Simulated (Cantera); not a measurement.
Cantera run:

```python
import numpy as np
import cantera as ct

gas_names = """
    O2 N2
""".split()
cond_names = """
    B(b) BN(s) B2O3(L)
""".split()


# ... load() reads the species with a 1 bar reference pressure and builds the phases ...
species = {s.name: s for s in load("nasa_gas.yaml", gas_names) + load("nasa_condensed.yaml", cond_names)}
T = 1775
g = {n: (s.thermo.h(T) - T * s.thermo.s(T)) / (ct.gas_constant * T * np.log(10)) for n, s in species.items()}
valid = cond_names  # the entries whose range holds T


def stable(la, lb):
    # potentials (over RT ln 10) of the two non-metals from log10 p(O2) and log10 p(N2) in bar
    mu = {}
    mu["O"] = (g["O2"] + la) / 2
    mu["N"] = (g["N2"] + lb) / 2
    cost = {}
    for n in valid:
        c = species[n].composition
        cost[n] = (g[n] - sum(c.get(e, 0) * m for e, m in mu.items())) / c["B"]
    return min(cost, key=cost.get)


results = []
for lb in [0, -1.1, -2.2, -3.3, -4.4, -5.5, -6.5, -7.6, -8.7, -9.8, -10.9, -12]:
    row = [stable(la, lb) for la in [-23, -22, -20.9, -19.9, -18.8, -17.8, -16.7, -15.7, -14.6, -13.6, -12.5, -11.5, -10.5, -9.4, -8.4, -7.3, -6.3, -5.2, -4.2, -3.1, -2.1, -1, 0]]
    results.append(row)
    print(f"{lb:6.1f}  " + " ".join(f"{valid.index(n):x}" for n in row))
print("key: " + ", ".join(f"{i:x} {n}" for i, n in enumerate(valid)))
```

Output:

```
   0.0  1 1 1 1 1 1 1 1 1 1 2 2 2 2 2 2 2 2 2 2 2 2 2
  -1.1  1 1 1 1 1 1 1 1 1 2 2 2 2 2 2 2 2 2 2 2 2 2 2
  -2.2  1 1 1 1 1 1 1 1 1 2 2 2 2 2 2 2 2 2 2 2 2 2 2
  -3.3  1 1 1 1 1 1 1 1 2 2 2 2 2 2 2 2 2 2 2 2 2 2 2
  -4.4  1 1 1 1 1 1 1 2 2 2 2 2 2 2 2 2 2 2 2 2 2 2 2
  -5.5  1 1 1 1 1 1 2 2 2 2 2 2 2 2 2 2 2 2 2 2 2 2 2
  -6.5  0 0 0 0 0 0 2 2 2 2 2 2 2 2 2 2 2 2 2 2 2 2 2
  -7.6  0 0 0 0 0 0 2 2 2 2 2 2 2 2 2 2 2 2 2 2 2 2 2
  -8.7  0 0 0 0 0 0 2 2 2 2 2 2 2 2 2 2 2 2 2 2 2 2 2
  -9.8  0 0 0 0 0 0 2 2 2 2 2 2 2 2 2 2 2 2 2 2 2 2 2
 -10.9  0 0 0 0 0 0 2 2 2 2 2 2 2 2 2 2 2 2 2 2 2 2 2
 -12.0  0 0 0 0 0 0 2 2 2 2 2 2 2 2 2 2 2 2 2 2 2 2 2
key: 0 B(b), 1 BN(s), 2 B2O3(L)
```

Source: NASA polynomial tables (part measured, part estimated), evaluated in Cantera.
